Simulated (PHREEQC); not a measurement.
Predominance of Ag at 10 °C: total Ag 2e-07 mol/kgw, S(6) 0.044, in an inert sodium salt; pH is set by adding NaOH or an inert acid, and the ionic strength runs from 0.14 to 0.28 mol/kgw over the map. No CO2 enters from the air. The second axis is pe, inside the stability field of water, with full redox equilibrium. Solids allowed: Ag2O, Ag2SO4, Acanthite, AgMetal. Others were left out.  Each point names the form that holds most of the Ag.

The numbers come from PHREEQC with the ion-association model, wateq4f.dat.

### Question
Which form predominates at each of these points? (1) pH 7, pe 5 (Eh 0.28 V); (2) pH 12, pe -7 (Eh -0.39 V); (3) pH 4, pe -2.5 (Eh -0.14 V); (4) pH 7, pe 12.5 (Eh 0.70 V); (5) pH 3, pe 0.5 (Eh 0.03 V); (6) pH 4, pe 12.5 (Eh 0.70 V).

### Answer
(1) AgMetal (solid); (2) AgMetal (solid); (3) Acanthite (solid); (4) Ag+; (5) Acanthite (solid); (6) Ag+.

Phases and species missing from the database can't appear, and slow reactions may keep a real system off this map. Constants without temperature data keep their 25 °C values here.
